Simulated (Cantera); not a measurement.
A closed system holds: 1 mol CHF3, 1.2 mol F2, held at 2025 K and 10.0 mbar.

Equilibrium computed with Cantera from the NASA thermochemical tables; the gas is ideal and each condensed phase is pure. Candidate condensed phases: C, C6H6, C7H8, C8H18; 95 gas species. Gases not in the tables: C2F6 and larger saturated fluorocarbons. Rates play no part.

Base state: HF 0.413, CF4 0.408, F 0.174, CF2 0.00377, CF3 0.00115 (mole fractions); condensed: gas only.

Q: What changes in the equilibrium state with this change: F2 from 1.2 to 0.32 mol?

A: 
| species | before | after |
|---|---|---|
| HF | 0.413 | 0.563 |
| CF4 | 0.408 | 0.321 |
| CF2 | 0.00377 | 0.0775 |
| F | 0.174 | 0.0340 |
| CF | 1.70e-6 | 0.000178 |
| CF3 | 0.00115 | 0.00462 |
| C(graphite), mol | 0 | 0.284 |

Q: What changes in the equilibrium state with this change: temperature from 2025 K to 3398.15 K?

A: 
```json
[
 {"species": "F", "before": "0.174", "after": "0.723"},
 {"species": "HF", "before": "0.413", "after": "0.122"},
 {"species": "CF", "before": "1.70e-6", "after": "0.0438"},
 {"species": "CF4", "before": "0.408", "after": "<1e-9"},
 {"species": "C", "before": "<1e-9", "after": "0.0364"},
 {"species": "C3", "before": "<1e-9", "after": "0.0214"},
 {"species": "H", "before": "4.00e-7", "after": "0.0428"},
 {"species": "C2", "before": "<1e-9", "after": "0.00923"},
 {"species": "C2H", "before": "<1e-9", "after": "0.000135"},
 {"species": "H2", "before": "<1e-9", "after": "8.46e-5"}
]
```

Q: What changes in the equilibrium state with this change: temperature from 2025 K to 800 K?

A: 
| species | before | after |
|---|---|---|
| CF4 | 0.408 | 0.449 |
| HF | 0.413 | 0.449 |
| F2 | 1.24e-6 | 0.0782 |
| F | 0.174 | 0.0233 |
| CF2 | 0.00377 | <1e-9 |
| CF3 | 0.00115 | <1e-9 |
Condensed phases not in the tables: fluorocarbon polymer.
